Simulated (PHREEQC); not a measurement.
PHREEQC input (ion-association model, phreeqc.dat):

```
SOLUTION 1
  temp 20
  units mmol/kgw
  pH 7 charge
  F 4.441
  N(-3) 0.041
END
```

Output (species under 1e-08 mol/kgw left out):

```
Initial solution 1.

-----------------------------Solution composition------------------------------

	Elements           Molality       Moles

	F                 4.441e-03   4.441e-03
	N(-3)             4.100e-05   4.100e-05

----------------------------Description of solution----------------------------

                                       pH  =   2.842      Charge balance
                                       pe  =   4.000
    Specific Conductance (µS/cm,  20°C)  = 527
                        Density (g/cm³)  =   0.99826
                               Volume (L)  =   1.00183
                        Activity of water  =   1.000
                 Ionic strength (mol/kgw)  =   1.541e-03
                       Mass of water (kg)  =   1.000e+00
                 Total alkalinity (eq/kg)  =  -4.400e-03
                       Temperature (°C)  =  20.00
                  Electrical balance (eq)  =  -6.789e-16
 Percent error, 100*(Cat-|An|)/(Cat+|An|)  =  -0.00
                               Iterations  =   7
                                  Total H  = 1.110170e+02
                                  Total O  = 5.550622e+01

----------------------------Distribution of species----------------------------

                                               Log       Log       Log    mole V
   Species          Molality    Activity  Molality  Activity     Gamma  cm³/mol

   H+              1.500e-03   1.440e-03    -2.824    -2.842    -0.018      0.00
   H2O             5.551e+01   9.999e-01     1.744    -0.000     0.000     18.05
F             4.441e-03
   HF              2.883e-03   2.884e-03    -2.540    -2.540     0.000     12.26
   F-              1.525e-03   1.460e-03    -2.817    -2.836    -0.019     -1.38
   HF2-            1.618e-05   1.549e-05    -4.791    -4.810    -0.019     21.82
N(-3)         4.100e-05
   NH4+            4.100e-05   3.922e-05    -4.387    -4.406    -0.019     17.80

------------------------------Saturation indices-------------------------------

  Phase               SI** log IAP   log K(293 K,   1 atm)

  H2(g)           -13.72    -16.81   -3.09  H2
  H2O(g)           -1.63     -0.00    1.63  H2O
  NH3(g)          -12.87    -10.97    1.90  NH3
  O2(g)           -57.54    -60.40   -2.85  O2

**For a gas, SI = log10(fugacity). Fugacity = pressure * phi / 1 atm.
  For ideal gases, phi = 1.
```

This is a speciation only: nothing precipitates in the calculation. Rows of some solids may be left out of the saturation table. The pe isn't typed and stays at its default of 4, so the indices of metals, sulfur and redox gases mean little.
